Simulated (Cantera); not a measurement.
Feed: 1 mol Ti(NMe2)4, 2.5 mol NH3, equilibrated at 1200 K and 0.000640 bar.

Method: chemical equilibrium by Gibbs-energy minimisation in Cantera with the NASA 1993 tables (ideal gas, pure condensed phases). Candidate condensed phases: C, C6H6, C7H8, C8H18, Ti, TiC, TiN; 93 gas species. The feed counts by its element totals alone. TiN: taken at fixed stoichiometry. Rates play no part.

Base state: H2 0.851, N2 0.149, HCN 2.65e-5 (mole fractions); condensed: C(graphite) + TiN(s).

**Question.** What changes in the equilibrium state with this change: 0.18 mol CO2 added?

**Answer.** 
```
species            before    after
----------------  -------  -------
H2                  0.851    0.835
N2                  0.149    0.146
CO                      0   0.0191
HCN               2.65e-5  2.60e-5
C(graphite), mol     8.00     7.82
TiN(s), mol          1.00     1.00
```
Further candidate phases: H2O, TiO, TiO2, Ti2O3, Ti3O5, Ti4O7.
